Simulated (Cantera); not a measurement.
Mixture: 12.3 % CH3OH, 15.4 % O2, 72.3 % N2, equivalence ratio 1.2, at 1000000 Pa, adiabatic and at constant pressure. Ignition delay is the time to a rise of 400 K.

Computed with Cantera and GRI-Mech 3.0 (53 species, 325 reactions). GRI-Mech 3.0 was tuned for natural gas; its chemistry of methanol as a main component is partial and can be far from experiment.

Q: At T0 = 1748 K, what is the delay, and which 6 reactions control it most (d ln τ / d ln k, from doubling and halving each rate constant)?

A: The delay is 4.56 µs.
| reaction | d ln τ / d ln k | faster rate |
|---|---|---|
| 2 OH (+M) <=> H2O2 (+M) | -0.24 | shortens it |
| CH2O + HO2 <=> H2O2 + HCO | -0.19 | shortens it |
| CH3 + OH (+M) <=> CH3OH (+M) | -0.19 | shortens it |
| CH2(S) + H2O (+M) <=> CH3OH (+M) | -0.17 | shortens it |
| CH3OH + OH <=> CH3O + H2O | -0.14 | shortens it |
| H + O2 <=> O + OH | -0.13 | shortens it |
